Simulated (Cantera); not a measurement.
Input: 1 mol CCl₄, 0.15 mol CH₄, at 1.00 bar.

Cantera equilibrium calculation (NASA polynomials, part measured and part estimated; ideal gas, pure solids and liquids). Candidate condensed phases: C, C₆H₆, C₇H₈, C₈H₁₈; 91 gas species. Equilibrium is a limit: real reactors are often held back by kinetics, nucleation or transport. All values below are at 1825 K.

Base state: Cl₂ 0.517, Cl 0.255, HCl 0.228, C₂Cl₂ 9.97e-5, CCl₃ 1.66e-5, CCl₄ 1.63e-5 (mole fractions); condensed: C(graphite).

What changes in the equilibrium state with this change: CH₄ from 0.15 to 0.59 mol?


| species | before | after |
|---|---|---|
| HCl | 0.228 | 0.688 |
| Cl₂ | 0.517 | 0.167 |
| Cl | 0.255 | 0.145 |
| CCl₄ | 1.63e-5 | 1.70e-6 |
| CCl₃ | 1.66e-5 | 3.05e-6 |
| C(graphite), mol | 1.15 | 1.59 |

What changes in the equilibrium state with this change: CH₄ from 0.15 to 0.6 mol?


| species | before | after |
|---|---|---|
| HCl | 0.228 | 0.697 |
| Cl₂ | 0.517 | 0.161 |
| Cl | 0.255 | 0.142 |
| CCl₄ | 1.63e-5 | 1.58e-6 |
| CCl₃ | 1.66e-5 | 2.89e-6 |
| C₂Cl₂ | 9.97e-5 | 3.10e-5 |
| C(graphite), mol | 1.15 | 1.60 |

What changes in the equilibrium state with this change: CH₄ from 0.15 to 1.5 mol?


```csv
species,before,after
HCl,0.228,0.799
H₂,8.98e-8,0.200
Cl,0.255,0.000600
Cl₂,0.517,2.86e-6
C₂Cl₂,9.97e-5,<1e-9
C₂H₂ (acetylene),<1e-9,4.30e-5
CH₄,<1e-9,2.84e-5
"C(graphite), mol",1.15,2.50
```
